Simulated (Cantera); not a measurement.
Feed: 1 mol TiN, 0.023 mol H₂, 0.43 mol C, at 2250 °C and 0.120 bar.

Method: chemical equilibrium by Gibbs-energy minimisation in Cantera with the NASA 1993 tables (ideal gas, pure condensed phases). Candidate condensed phases: C, C₆H₆, C₇H₈, C₈H₁₈, Ti, TiC, TiN; 93 gas species. Mutual solubility and eutectic melting of coexisting phases are not modelled. TiN, TiC: taken at fixed stoichiometry. Condensed phases not in the tables: solid solutions among these carbides, nitrides and lower oxides. Rates play no part.

Base state: N₂ 0.892, H₂ 0.0835, H 0.0232, HCN 0.000687, Ti 0.000561, HNC 8.26e-5, CN 1.14e-5 (mole fractions); condensed: TiC(s) + TiN(s).

**Question.** What changes in the equilibrium state with this change: pressure from 0.120 bar to 0.0100 bar?

**Answer.** 
| species | before | after |
|---|---|---|
| N₂ | 0.892 | 0.853 |
| H | 0.0232 | 0.0662 |
| H₂ | 0.0835 | 0.0568 |
| Ti | 0.000561 | 0.0238 |
| HCN | 0.000687 | 0.000156 |
| HNC | 8.26e-5 | 1.88e-5 |
| CN | 1.14e-5 | 1.09e-5 |
| TiC(s), mol | 0.430 | 0.430 |
| TiN(s), mol | 0.570 | 0.564 |

**Question.** What changes in the equilibrium state with this change: TiN replaced by Si₃N₄?

**Answer.** 
```json
[
 {"species": "N₂", "before": "0.892", "after": "0.926"},
 {"species": "Si", "before": "0", "after": "0.0469"},
 {"species": "Si₂C", "before": "0", "after": "0.00712"},
 {"species": "H₂", "before": "0.0835", "after": "0.00645"},
 {"species": "H", "before": "0.0232", "after": "0.00644"},
 {"species": "Ti", "before": "0.000561", "after": "0"},
 {"species": "SiN", "before": "0", "after": "0.00152"},
 {"species": "Si₂N", "before": "0", "after": "0.00133"},
 {"species": "Si₂", "before": "0", "after": "0.00130"},
 {"species": "SiC₂", "before": "0", "after": "0.000830"},
 {"species": "SiH", "before": "0", "after": "0.000333"},
 {"species": "TiC(s), mol", "before": "0.430", "after": "0"},
 {"species": "TiN(s), mol", "before": "0.570", "after": "0"},
 {"species": "Si(l), mol", "before": "0", "after": "2.44"},
 {"species": "SiC(s), mol", "before": "0", "after": "0.407"}
]
```
The tables' values for SiN are old estimates; treat these amounts as uncertain. Further candidate phases: Si, SiC, Si₃N₄.
